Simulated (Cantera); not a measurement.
Input (Python, Cantera) and output of one run.

```python
import numpy as np
import cantera as ct

gas_names = """
    H HNO HNO2 HNO3 HO2 H2 H2O H2O2 N NH NH2 NH3 NH2OH NO NO2 NO3 N2 N2H2 N2H4 N2O O OH O2 O3 Si SiH
    SiH2 SiH3 SiH4 SiN SiO SiO2 Si2 Si2N Si3
""".split()
cond_names = """
    H2O(s) H2O(L) Si(cr) Si(L) SiO2(Lqz) SiO2(hqz) SiO2(L) Si2N2O(s) Si3N4(a)
""".split()


# ... load() reads the species with a 1 bar reference pressure and builds the phases ...
atoms = {
    'SiH4': {'Si': 1, 'H': 4},
    'O3': {'O': 3},
    'N2': {'N': 2},
}
top_T = {'Si2N2O(s)': 2100, 'Si3N4(a)': 2400}  # K; cautious upper limits of use, not melting points


# ... equilibrate(T, P, feed) seeds the gas with the atoms and calls Mixture.equilibrate('TP', solver="vcs", rtol=1e-11, max_steps=5000) ...
results = []
P = 30  # Pa
for T in [648, 748, 848, 948, 1048, 1148, 1248, 1348, 1448, 1548, 1648, 1748, 1848]:
    for m in [1.4, 2.1, 3.2, 5, 7.6, 12, 18, 27, 42, 64, 98, 150]:
        feed = {'SiH4': 1, 'O3': 0.35, 'N2': m}  # mol
        mix = equilibrate(T, P, feed)
        results.append((T, P, feed, dict(zip(mix.species_names, mix.species_moles))))

for T, P, feed, n in results:
    print(f"{T:7g} {feed['N2']:10.4g}  " + (" + ".join(c for c in cond_names if n.get(c, 0) > 1e-12) or "gas only"))
```

Result:

```
    648        1.4  SiO2(Lqz) + Si2N2O(s)
    648        2.1  SiO2(Lqz) + Si2N2O(s)
    648        3.2  SiO2(Lqz) + Si2N2O(s)
    648          5  SiO2(Lqz) + Si2N2O(s)
    648        7.6  SiO2(Lqz) + Si2N2O(s)
    648         12  SiO2(Lqz) + Si2N2O(s)
    648         18  SiO2(Lqz) + Si2N2O(s)
    648         27  SiO2(Lqz) + Si2N2O(s)
    648         42  SiO2(Lqz) + Si2N2O(s)
    648         64  SiO2(Lqz) + Si2N2O(s)
    648         98  SiO2(Lqz) + Si2N2O(s)
    648        150  SiO2(Lqz) + Si2N2O(s)
    748        1.4  SiO2(Lqz) + Si2N2O(s)
    748        2.1  SiO2(Lqz) + Si2N2O(s)
    748        3.2  SiO2(Lqz) + Si2N2O(s)
    748          5  SiO2(Lqz) + Si2N2O(s)
    748        7.6  SiO2(Lqz) + Si2N2O(s)
    748         12  SiO2(Lqz) + Si2N2O(s)
    748         18  SiO2(Lqz) + Si2N2O(s)
    748         27  SiO2(Lqz) + Si2N2O(s)
    748         42  SiO2(Lqz) + Si2N2O(s)
    748         64  SiO2(Lqz) + Si2N2O(s)
    748         98  SiO2(Lqz) + Si2N2O(s)
    748        150  SiO2(Lqz) + Si2N2O(s)
    848        1.4  SiO2(hqz) + Si2N2O(s)
    848        2.1  SiO2(hqz) + Si2N2O(s)
    848        3.2  SiO2(hqz) + Si2N2O(s)
    848          5  SiO2(hqz) + Si2N2O(s)
    848        7.6  SiO2(hqz) + Si2N2O(s)
    848         12  SiO2(hqz) + Si2N2O(s)
    848         18  SiO2(hqz) + Si2N2O(s)
    848         27  SiO2(hqz) + Si2N2O(s)
    848         42  SiO2(hqz) + Si2N2O(s)
    848         64  SiO2(hqz) + Si2N2O(s)
    848         98  SiO2(hqz) + Si2N2O(s)
    848        150  SiO2(hqz) + Si2N2O(s)
    948        1.4  SiO2(hqz) + Si2N2O(s)
    948        2.1  SiO2(hqz) + Si2N2O(s)
    948        3.2  SiO2(hqz) + Si2N2O(s)
    948          5  SiO2(hqz) + Si2N2O(s)
    948        7.6  SiO2(hqz) + Si2N2O(s)
    948         12  SiO2(hqz) + Si2N2O(s)
    948         18  SiO2(hqz) + Si2N2O(s)
    948         27  SiO2(hqz) + Si2N2O(s)
    948         42  SiO2(hqz) + Si2N2O(s)
    948         64  SiO2(hqz) + Si2N2O(s)
    948         98  SiO2(hqz) + Si2N2O(s)
    948        150  SiO2(hqz) + Si2N2O(s)
   1048        1.4  SiO2(hqz) + Si2N2O(s)
   1048        2.1  SiO2(hqz) + Si2N2O(s)
   1048        3.2  SiO2(hqz) + Si2N2O(s)
   1048          5  SiO2(hqz) + Si2N2O(s)
   1048        7.6  SiO2(hqz) + Si2N2O(s)
   1048         12  SiO2(hqz) + Si2N2O(s)
   1048         18  SiO2(hqz) + Si2N2O(s)
   1048         27  SiO2(hqz) + Si2N2O(s)
   1048         42  SiO2(hqz) + Si2N2O(s)
   1048         64  SiO2(hqz) + Si2N2O(s)
   1048         98  SiO2(hqz) + Si2N2O(s)
   1048        150  SiO2(hqz) + Si2N2O(s)
   1148        1.4  SiO2(hqz) + Si2N2O(s)
   1148        2.1  SiO2(hqz) + Si2N2O(s)
   1148        3.2  SiO2(hqz) + Si2N2O(s)
   1148          5  SiO2(hqz) + Si2N2O(s)
   1148        7.6  SiO2(hqz) + Si2N2O(s)
   1148         12  SiO2(hqz) + Si2N2O(s)
   1148         18  SiO2(hqz) + Si2N2O(s)
   1148         27  SiO2(hqz) + Si2N2O(s)
   1148         42  SiO2(hqz) + Si2N2O(s)
   1148         64  SiO2(hqz) + Si2N2O(s)
   1148         98  SiO2(hqz) + Si2N2O(s)
   1148        150  SiO2(hqz) + Si2N2O(s)
   1248        1.4  SiO2(hqz) + Si2N2O(s)
   1248        2.1  SiO2(hqz) + Si2N2O(s)
   1248        3.2  SiO2(hqz) + Si2N2O(s)
   1248          5  SiO2(hqz) + Si2N2O(s)
   1248        7.6  SiO2(hqz) + Si2N2O(s)
   1248         12  SiO2(hqz) + Si2N2O(s)
   1248         18  SiO2(hqz) + Si2N2O(s)
   1248         27  SiO2(hqz) + Si2N2O(s)
   1248         42  SiO2(hqz) + Si2N2O(s)
   1248         64  SiO2(hqz) + Si2N2O(s)
   1248         98  SiO2(hqz) + Si2N2O(s)
   1248        150  SiO2(hqz) + Si2N2O(s)
   1348        1.4  SiO2(hqz) + Si2N2O(s)
   1348        2.1  SiO2(hqz) + Si2N2O(s)
   1348        3.2  SiO2(hqz) + Si2N2O(s)
   1348          5  SiO2(hqz) + Si2N2O(s)
   1348        7.6  SiO2(hqz) + Si2N2O(s)
   1348         12  SiO2(hqz) + Si2N2O(s)
   1348         18  SiO2(hqz) + Si2N2O(s)
   1348         27  SiO2(hqz) + Si2N2O(s)
   1348         42  SiO2(hqz) + Si2N2O(s)
   1348         64  SiO2(hqz) + Si2N2O(s)
   1348         98  SiO2(hqz) + Si2N2O(s)
   1348        150  SiO2(hqz) + Si2N2O(s)
   1448        1.4  SiO2(hqz) + Si2N2O(s)
   1448        2.1  SiO2(hqz) + Si2N2O(s)
   1448        3.2  SiO2(hqz) + Si2N2O(s)
   1448          5  SiO2(hqz) + Si2N2O(s)
   1448        7.6  SiO2(hqz) + Si2N2O(s)
   1448         12  SiO2(hqz) + Si2N2O(s)
   1448         18  SiO2(hqz) + Si2N2O(s)
   1448         27  SiO2(hqz) + Si2N2O(s)
   1448         42  SiO2(hqz)
   1448         64  SiO2(hqz)
   1448         98  SiO2(hqz)
   1448        150  SiO2(hqz)
   1548        1.4  SiO2(hqz)
   1548        2.1  SiO2(hqz)
   1548        3.2  SiO2(hqz)
   1548          5  SiO2(hqz)
   1548        7.6  SiO2(hqz)
   1548         12  SiO2(hqz)
   1548         18  SiO2(hqz)
   1548         27  SiO2(hqz)
   1548         42  SiO2(hqz)
   1548         64  SiO2(hqz)
   1548         98  SiO2(hqz)
   1548        150  SiO2(hqz)
   1648        1.4  SiO2(hqz)
   1648        2.1  SiO2(hqz)
   1648        3.2  SiO2(hqz)
   1648          5  SiO2(hqz)
   1648        7.6  SiO2(hqz)
   1648         12  SiO2(hqz)
   1648         18  SiO2(hqz)
   1648         27  SiO2(hqz)
   1648         42  SiO2(hqz)
   1648         64  SiO2(hqz)
   1648         98  gas only
   1648        150  gas only
   1748        1.4  SiO2(L)
   1748        2.1  SiO2(L)
   1748        3.2  SiO2(L)
   1748          5  SiO2(L)
   1748        7.6  gas only
   1748         12  gas only
   1748         18  gas only
   1748         27  gas only
   1748         42  gas only
   1748         64  gas only
   1748         98  gas only
   1748        150  gas only
   1848        1.4  gas only
   1848        2.1  gas only
   1848        3.2  gas only
   1848          5  gas only
   1848        7.6  gas only
   1848         12  gas only
   1848         18  gas only
   1848         27  gas only
   1848         42  gas only
   1848         64  gas only
   1848         98  gas only
   1848        150  gas only
```

Equilibrium computed with Cantera from the NASA thermochemical tables; the gas is ideal and each condensed phase is pure. N2 is the only nitrogen source here; it is nearly inert below about 1500 K, so the nitride shown seldom forms there in practice. Mutual solubility and eutectic melting of coexisting phases are not modelled. The tables hold silica as quartz up to 1696 K and as liquid above; real silica turns to tridymite and cristobalite and melts near 1996 K.
